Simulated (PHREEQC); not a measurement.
PHREEQC input (ion-association model, phreeqc.dat):

```
SOLUTION 1
  temp 45
  units mol/kgw
  pH 7 charge
  S(6) 0.1
  N(-3) 0.1
  B 0.053
  C(4) 0.0017
  Na 0.0034
END
```

Output (species under 1e-12 mol/kgw left out):

```
Initial solution 1.

-----------------------------Solution composition------------------------------

	Elements           Molality       Moles

	B                 5.300e-02   5.300e-02
	C(4)              1.700e-03   1.700e-03
	N(-3)             1.000e-01   1.000e-01
	Na                3.400e-03   3.400e-03
	S(6)              1.000e-01   1.000e-01

----------------------------Description of solution----------------------------

                                       pH  =   1.520      Charge balance
                                       pe  =   4.000
    Specific Conductance (µS/cm,  45°C)  = 32089
                        Density (g/cm³)  =   0.99779
                               Volume (L)  =   1.01719
                        Activity of water  =   0.995
                 Ionic strength (mol/kgw)  =   1.618e-01
                       Mass of water (kg)  =   1.000e+00
                 Total alkalinity (eq/kg)  =  -9.660e-02
                       Total CO2 (mol/kg)  =   1.700e-03
                       Temperature (°C)  =  45.00
                  Electrical balance (eq)  =  -3.469e-17
 Percent error, 100*(Cat-|An|)/(Cat+|An|)  =  -0.00
                               Iterations  =  10
                                  Total H  = 1.116680e+02
                                  Total O  = 5.606862e+01

----------------------------Distribution of species----------------------------

                                               Log       Log       Log    mole V
   Species          Molality    Activity  Molality  Activity     Gamma  cm³/mol

   H+              3.772e-02   3.019e-02    -1.423    -1.520    -0.097      0.00
   OH-             1.857e-12   1.330e-12   -11.731   -11.876    -0.145     -3.18
   H2O             5.551e+01   9.951e-01     1.744    -0.002     0.000     18.19
B             5.300e-02
   H3BO3           5.300e-02   5.501e-02    -1.276    -1.260     0.016     40.43
   H2BO3-          1.973e-09   1.476e-09    -8.705    -8.831    -0.126     (0)
C(4)          1.700e-03
   CO2             1.700e-03   1.764e-03    -2.770    -2.753     0.016     35.41
   (CO2)2          9.919e-08   1.030e-07    -7.004    -6.987     0.016     70.81
   HCO3-           3.971e-08   2.986e-08    -7.401    -7.525    -0.124     26.33
   NaHCO3          3.527e-11   3.661e-11   -10.453   -10.436     0.016      1.80
N(-3)         1.000e-01
   NH4+            8.993e-02   6.227e-02    -1.046    -1.206    -0.160     18.57
   NH4SO4-         1.007e-02   7.531e-03    -1.997    -2.123    -0.126     42.63
   NH3             4.240e-09   4.401e-09    -8.373    -8.356     0.016     24.85
Na            3.400e-03
   Na+             3.229e-03   2.424e-03    -2.491    -2.615    -0.125     -0.21
   NaSO4-          1.708e-04   1.284e-04    -3.768    -3.891    -0.124     16.32
   NaHCO3          3.527e-11   3.661e-11   -10.453   -10.436     0.016      1.80
S(6)          1.000e-01
   HSO4-           5.888e-02   4.404e-02    -1.230    -1.356    -0.126     41.56
   SO4-2           3.088e-02   9.388e-03    -1.510    -2.027    -0.517     17.65
   NH4SO4-         1.007e-02   7.531e-03    -1.997    -2.123    -0.126     42.63
   NaSO4-          1.708e-04   1.284e-04    -3.768    -3.891    -0.124     16.32

------------------------------Saturation indices-------------------------------

  Phase               SI** log IAP   log K(318 K,   1 atm)

  CO2(g)           -1.08     -2.75   -1.67  CO2
  H2(g)           -11.14    -14.27   -3.13  H2
  H2O(g)           -1.03     -0.00    1.03  H2O
  NH3(g)           -9.77     -8.36    1.41  NH3
  O2(g)           -54.78    -57.79   -3.01  O2

**For a gas, SI = log10(fugacity). Fugacity = pressure * phi / 1 atm.
  For ideal gases, phi = 1.
```

Precipitation was switched off in this run. Constants without temperature data keep their 25 °C values here. Rows of some solids may be left out of the saturation table. The pe isn't typed and stays at its default of 4, so the indices of metals, sulfur and redox gases mean little. The printed conductance leaves out ions that have no diffusion coefficient in the database. Solids whose constants lack an enthalpy keep their 25 °C log K in the table.
